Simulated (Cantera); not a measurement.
Cantera run, input and output.

```python
import numpy as np
import cantera as ct

gas = ct.Solution("gri30.yaml")
gas.TPX = 1250, 101325, {'C2H4': 1, 'O2': 5.08, 'N2': 19.1}
reactor = ct.IdealGasReactor(gas, energy="on", clone=False)
net = ct.ReactorNet([reactor])
net.rtol, net.atol = 1e-08, 1e-16
show = ['C2H4', 'O2', 'CH2', 'C2H6', 'C2H']
times = np.geomspace(5e-06, 7, 11)

steps = ct.SolutionArray(gas, extra=["t"])
rows = []
print(f"{'t/s':>10s}{'T/K':>9s}{'P/Pa':>11s}" + "".join(f"{s:>11s}" for s in show))
for t in times:
    while net.time < t:
        t_next = net.step()
        steps.append(gas.state, t=t_next)
    rows.append([np.interp(t, steps.t, y) for y in (steps.T, steps.P, *steps(*show).X.T)])
    print(f"{t:10.3e}{rows[-1][0]:9.1f}{rows[-1][1]:11.4g}" + "".join(f"{x:11.3e}" for x in rows[-1][2:]))
rate = np.gradient(steps.T, steps.t)
print("integrator steps:", len(steps.t))
if steps.T.max() > steps.T[0] + 200:
    print(f"time of steepest temperature rise: {steps.t[rate.argmax()]:.4e} s")
gas.TPX = 1250, 101325, {'C2H4': 1, 'O2': 5.08, 'N2': 19.1}
gas.equilibrate("UV")
print(f"equilibrium (UV): T = {gas.T:.1f} K  " + "  ".join(f"{s} {gas[s].X[0]:.3e}" for s in show))
```

Result:

```
       t/s      T/K       P/Pa       C2H4         O2        CH2       C2H6        C2H
 5.000e-06   1250.0  1.013e+05  3.971e-02  2.017e-01  4.941e-19  2.787e-21  1.371e-21
 2.059e-05   1250.0  1.013e+05  3.971e-02  2.017e-01  1.535e-17  3.433e-18  6.587e-20
 8.476e-05   1250.0  1.013e+05  3.971e-02  2.017e-01  5.400e-14  4.973e-12  2.221e-16
 3.490e-04   2664.8  2.197e+05  2.066e-26  8.274e-02  2.626e-16  3.725e-33  8.920e-22
 1.437e-03   2671.3  2.199e+05  1.644e-26  7.927e-02  2.215e-16  2.968e-33  7.275e-22
 5.916e-03   2658.2  2.187e+05  1.434e-26  7.526e-02  1.893e-16  2.631e-33  5.853e-22
 2.436e-02   2656.9  2.185e+05  1.413e-26  7.486e-02  1.862e-16  2.598e-33  5.723e-22
 1.003e-01   2656.9  2.185e+05  1.413e-26  7.486e-02  1.862e-16  2.598e-33  5.723e-22
 4.129e-01   2656.9  2.185e+05  1.413e-26  7.486e-02  1.862e-16  2.598e-33  5.723e-22
 1.700e+00   2656.9  2.185e+05  1.413e-26  7.486e-02  1.862e-16  2.598e-33  5.723e-22
 7.000e+00   2656.9  2.185e+05  1.413e-26  7.486e-02  1.862e-16  2.598e-33  5.723e-22
integrator steps: 1708
time of steepest temperature rise: 1.7740e-04 s
equilibrium (UV): T = 2656.9 K  C2H4 1.727e-26  O2 7.486e-02  CH2 2.450e-16  C2H6 5.096e-33  C2H 6.148e-22
```

Model: GRI-Mech 3.0 (53 species, 325 reactions), integrated in Cantera. GRI-Mech 3.0 was tuned for natural gas; its chemistry of ethylene as a main component is partial and can be far from experiment.
